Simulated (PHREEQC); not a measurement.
PHREEQC input (ion-association model, phreeqc.dat):

```
SOLUTION 1
  temp 25
  units mol/kgw
  pH 7 charge
  P 0.3125
  Na 0.32
  C(4) 1 CO2(g) -1
END
```

Output:

```
Initial solution 1.

-----------------------------Solution composition------------------------------

	Elements           Molality       Moles

	C(4)              3.427e-03   3.427e-03  Equilibrium with CO2(g)
	Na                3.200e-01   3.200e-01
	P                 3.125e-01   3.125e-01

----------------------------Description of solution----------------------------

                                       pH  =   5.077      Charge balance
                                       pe  =   4.000
    Specific Conductance (µS/cm,  25°C)  = 19605
                        Density (g/cm³)  =   1.02415
                               Volume (L)  =   1.01334
                        Activity of water  =   0.989
                 Ionic strength (mol/kgw)  =   3.254e-01
                       Mass of water (kg)  =   1.000e+00
                 Total alkalinity (eq/kg)  =   7.500e-03
                       Total CO2 (mol/kg)  =   3.427e-03
                       Temperature (°C)  =  25.00
                  Electrical balance (eq)  =   1.155e-15
 Percent error, 100*(Cat-|An|)/(Cat+|An|)  =   0.00
                               Iterations  =  12
                                  Total H  = 1.116305e+02
                                  Total O  = 5.676334e+01

----------------------------Distribution of species----------------------------

                                               Log       Log       Log    mole V
   Species          Molality    Activity  Molality  Activity     Gamma  cm³/mol

   H+              1.074e-05   8.367e-06    -4.969    -5.077    -0.108      0.00
   OH-             1.793e-09   1.197e-09    -8.746    -8.922    -0.176     -3.25
   H2O             5.551e+01   9.892e-01     1.744    -0.005     0.000     18.07
C(4)          3.427e-03
   CO2             3.155e-03   3.401e-03    -2.501    -2.468     0.033     34.43
   HCO3-           2.495e-04   1.788e-04    -3.603    -3.748    -0.145     25.94
   NaHCO3          2.165e-05   2.333e-05    -4.665    -4.632     0.033      1.80
   (CO2)2          1.970e-07   2.123e-07    -6.706    -6.673     0.033     68.87
   NaCO3-          5.917e-09   4.331e-09    -8.228    -8.363    -0.135      1.00
   CO3-2           3.798e-09   1.002e-09    -8.420    -8.999    -0.578     -3.08
H(0)          9.196e-22
   H2              4.598e-22   4.956e-22   -21.337   -21.305     0.033     28.61
Na            3.200e-01
   Na+             3.190e-01   2.320e-01    -0.496    -0.634    -0.138     -0.79
   NaHPO4-         1.023e-03   7.334e-04    -2.990    -3.135    -0.145     56.75
   NaHCO3          2.165e-05   2.333e-05    -4.665    -4.632     0.033      1.80
   NaCO3-          5.917e-09   4.331e-09    -8.228    -8.363    -0.135      1.00
   NaOH            2.576e-20   2.777e-20   -19.589   -19.556     0.033     (0)
O(0)          0.000e+00
   O2              0.000e+00   0.000e+00   -49.812   -49.780     0.033     30.40
P             3.125e-01
   H2PO4-          3.048e-01   2.184e-01    -0.516    -0.661    -0.145     34.08
   HPO4-2          6.466e-03   1.621e-03    -2.189    -2.790    -0.601      8.74
   NaHPO4-         1.023e-03   7.334e-04    -2.990    -3.135    -0.145     56.75
   H3PO4           2.497e-04   2.691e-04    -3.603    -3.570     0.033     47.41
   PO4-3           2.741e-09   8.735e-11    -8.562   -10.059    -1.497    -18.99

------------------------------Saturation indices-------------------------------

  Phase               SI** log IAP   log K(298 K,   1 atm)

  CO2(g)           -1.00     -2.47   -1.47  CO2	 Pressure   0.1 atm, phi 0.999
  H2(g)           -18.20    -21.30   -3.10  H2
  H2O(g)           -1.51     -0.00    1.50  H2O
  O2(g)           -46.89    -49.78   -2.89  O2

**For a gas, SI = log10(fugacity). Fugacity = pressure * phi / 1 atm.
  For ideal gases, phi = 1.
```

This is a speciation only: nothing precipitates in the calculation. Complexes and solids missing from the database can't appear. Rows of some solids may be left out of the saturation table. The pe isn't typed and stays at its default of 4, so the indices of metals, sulfur and redox gases mean little.
